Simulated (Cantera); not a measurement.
## Equilibrium for carbothermic reduction: SiO2 + CO

A closed system holds: 1 mol SiO2, 0.77 mol CO.

These are equilibrium values from Cantera (NASA tables, ideal gas, pure condensed phases), not measurements of a reactor. Candidate condensed phases: C, Si, SiC, SiO2; 20 gas species. The tables hold silica as quartz up to 1696 K and as liquid above; real silica turns to tridymite and cristobalite and melts near 1996 K. Rates play no part.

Stable condensed phases:

```
T in °C \ P in Pa
              10      36     130     460    1700    6000   22000   77000  280000 1000000
   2227        A       A       A       A       B       B       B       B       B       B
   2152        A       A       A       A       B       B       B       B       B       B
   2077        A       A       A       B       B       B       B       B       B       B
   2002        A       A       B       B       B       B       B       B       B       B
   1927        A       A       B       B       B       B       B       B       B       B
   1852        A       B       B       B       B       B       B       B       B       B
   1777        B       B       B       B       B       B       B       B       B       B
   1702        B       B       B       B       B       B       B       B       B       B
   1627        B       B       B       B       B       B       B       B       B       B
   1552        B       B       B       B       B       B       B       B       B       C
   1477        B       B       B       B       B       B       B       B       B       C
   1402        B       B       B       B       B       B       B       B       C       C
   1327        B       B       B       B       B       B       B       C       C       C
   1252        B       B       B       B       B       B       B       C       C       C
```

A: gas only; B: SiO2; C: C + SiO2.
